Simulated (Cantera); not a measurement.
A perfectly stirred reactor is fed with C2H4 : O2 : N2 = 1 : 1.88 : 7.05 (molar parts), equivalence ratio 1.6, at 0.286 atm; it is adiabatic with a 375 K inlet, and is followed from long to short residence time, starting on the burning branch (τ in s: 0.08, 0.042, 0.022, 0.012, 0.0061, 0.0032, 0.0017, 0.00089, 0.00047, 0.00025, 0.00013, 6.8e-05, 3.6e-05).

Computed with Cantera and GRI-Mech 3.0 (53 species, 325 reactions). GRI-Mech 3.0 was tuned for natural gas; its chemistry of ethylene as a main component is partial and can be far from experiment.

**Question.** Predict: blow-out, bracketed by the residence times tried; x(C2H4) at τ = 80.0 ms; x(O2) at τ = 80.0 ms; x(CH2) at τ = 80.0 ms; x(NO) at τ = 80.0 ms; x(CH4) at τ = 80.0 ms; x(C2H4) at τ = 1.70 ms; x(O2) at τ = 1.70 ms; x(CH2) at τ = 1.70 ms; x(NO) at τ = 1.70 ms; x(CH4) at τ = 1.70 ms.

**Answer.** 
```
Quantity                                                                         Value
------------------------------------------------  ------------------------------------
blow-out, bracketed by the residence times tried  burning at 0.250 ms, out at 0.130 ms
x(C2H4) at τ = 80.0 ms                                                         4.75e-6
x(O2) at τ = 80.0 ms                                                          0.000153
x(CH2) at τ = 80.0 ms                                                          1.11e-6
x(NO) at τ = 80.0 ms                                                          0.000299
x(CH4) at τ = 80.0 ms                                                          3.99e-6
x(C2H4) at τ = 1.70 ms                                                        0.000155
x(O2) at τ = 1.70 ms                                                           0.00207
x(CH2) at τ = 1.70 ms                                                          2.34e-5
x(NO) at τ = 1.70 ms                                                          0.000249
x(CH4) at τ = 1.70 ms                                                          3.91e-5
```
